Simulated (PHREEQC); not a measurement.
Predominance of Cd at 25 °C: total Cd 0.0002 mol/kgw, in an inert sodium salt; pH is set by adding NaOH or an inert acid, and the ionic strength runs from 0.10 to 0.49 mol/kgw over the map. No CO2 enters from the air. The second axis is log10 of total C(4) in mol/kgw; Cd is present as Cd, under 0.21 atm of O2. The run lets Cd(OH)2, Otavite precipitate or redissolve, and no other solid.  Each point names the form that holds most of the Cd.

All values are PHREEQC results (ion-association model, wateq4f.dat), not measurements.

Question: At log total C(4) = -1.83, how does the predominant form change with pH (grid from 2 to 12, step 0.83)?

Answer: Cd+2 at pH 2 to 5.33; Otavite (solid) at pH 6.17 to 11.17; Cd(OH)2 (solid) at pH 12.

Question: At log total C(4) = -3.08, how does the predominant form change with pH (grid from 2 to 12, step 0.83)?

Answer: Cd+2 at pH 2 to 6.17; Otavite (solid) at pH 7 to 10.33; Cd(OH)2 (solid) at pH 11.17 to 12.

Phases and species missing from the database can't appear, and slow reactions may keep a real system off this map.
